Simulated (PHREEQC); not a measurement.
PHREEQC input (ion-association model, phreeqc.dat):

```
SOLUTION 1
  temp 55
  units mmol/kgw
  pH 7 charge
  P 13
  Na 13
  F 21
END
```

Output (species under 1e-12 mol/kgw left out):

```
Initial solution 1.

-----------------------------Solution composition------------------------------

	Elements           Molality       Moles

	F                 2.100e-02   2.100e-02
	Na                1.300e-02   1.300e-02
	P                 1.300e-02   1.300e-02

----------------------------Description of solution----------------------------

                                       pH  =   2.798      Charge balance
                                       pe  =   4.000
    Specific Conductance (µS/cm,  55°C)  = 2959
                        Density (g/cm³)  =   0.98698
                               Volume (L)  =   1.01520
                        Activity of water  =   0.999
                 Ionic strength (mol/kgw)  =   1.476e-02
                       Mass of water (kg)  =   1.000e+00
                 Total alkalinity (eq/kg)  =  -2.100e-02
                       Temperature (°C)  =  55.00
                  Electrical balance (eq)  =   1.830e-12
 Percent error, 100*(Cat-|An|)/(Cat+|An|)  =   0.00
                               Iterations  =   9
                                  Total H  = 1.110594e+02
                                  Total O  = 5.555822e+01

----------------------------Distribution of species----------------------------

                                               Log       Log       Log    mole V
   Species          Molality    Activity  Molality  Activity     Gamma  cm³/mol

   H+              1.780e-03   1.594e-03    -2.750    -2.798    -0.048      0.00
   OH-             5.238e-11   4.589e-11   -10.281   -10.338    -0.057     -3.73
   H2O             5.551e+01   9.992e-01     1.744    -0.000     0.000     18.28
F             2.100e-02
   HF              1.603e-02   1.608e-02    -1.795    -1.794     0.001     13.45
   F-              4.340e-03   3.803e-03    -2.362    -2.420    -0.057     -1.53
   HF2-            3.045e-04   2.676e-04    -3.516    -3.573    -0.056     22.74
   NaF             2.492e-05   2.501e-05    -4.603    -4.602     0.001      8.06
Na            1.300e-02
   Na+             1.298e-02   1.143e-02    -1.887    -1.942    -0.055     -0.27
   NaF             2.492e-05   2.501e-05    -4.603    -4.602     0.001      8.06
   NaHPO4-         1.022e-08   9.033e-09    -7.990    -8.044    -0.054     34.19
P             1.300e-02
   H2PO4-          1.011e-02   8.931e-03    -1.995    -2.049    -0.054     32.49
   H3PO4           2.890e-03   2.900e-03    -2.539    -2.538     0.001     48.54
   HPO4-2          6.700e-07   4.053e-07    -6.174    -6.392    -0.218      5.52
   NaHPO4-         1.022e-08   9.033e-09    -7.990    -8.044    -0.054     34.19

------------------------------Saturation indices-------------------------------

  Phase               SI** log IAP   log K(328 K,   1 atm)

  H2(g)           -13.72    -16.86   -3.14  H2
  H2O(g)           -0.81     -0.00    0.81  H2O
  O2(g)           -46.81    -49.86   -3.05  O2

**For a gas, SI = log10(fugacity). Fugacity = pressure * phi / 1 atm.
  For ideal gases, phi = 1.
```

Precipitation was switched off in this run. Complexes and solids missing from the database can't appear. Away from 25 °C the constants follow the database's enthalpies or fits; those with neither stay at their 25 °C values. Rows of some solids may be left out of the saturation table. The pe isn't typed and stays at its default of 4, so the indices of metals, sulfur and redox gases mean little. Solids whose constants lack an enthalpy keep their 25 °C log K in the table.
